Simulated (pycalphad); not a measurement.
**The Mg-Mn system**

All values are pycalphad results on the COST 507 light-alloy database (1999) (1 atm), not direct measurements. No gas phase is included, though pure Mg would boil below 1650 K. The database dates from 1999; later assessments differ in places, in temperatures and in the compounds included. Kinetics are ignored, which matters at the lower temperatures.

Phases 1 to 3 are ordered by rising Mn content. The map covers 350 K to 1650 K; reactions that its mapper missed or could not classify are not listed.

```json
[
 {"reaction on cooling": "bcc → liquid + fcc", "T (K)": "1409.6", "Mn in phase 1 (wt.%)": "12.0", "Mn in phase 2 (wt.%)": "99.93", "Mn in phase 3 (wt.%)": "99.93"},
 {"reaction on cooling": "liquid + fcc → β-Mn", "T (K)": "1360.4", "Mn in phase 1 (wt.%)": "10.5", "Mn in phase 2 (wt.%)": "99.94", "Mn in phase 3 (wt.%)": "99.95"},
 {"reaction on cooling": "liquid + β-Mn → α-Mn", "T (K)": "?", "Mn in phase 1 (wt.%)": "2.6", "Mn in phase 2 (wt.%)": "99.99", "Mn in phase 3 (wt.%)": "99.99"},
 {"reaction on cooling": "liquid + α-Mn → hcp", "T (K)": "?", "Mn in phase 1 (wt.%)": "2.0", "Mn in phase 2 (wt.%)": "2.2", "Mn in phase 3 (wt.%)": ">99.99"}
]
```

Fill in the missing entries.


- liquid + β-Mn → α-Mn, T (K): 980.0
- liquid + α-Mn → hcp, T (K): 923.8
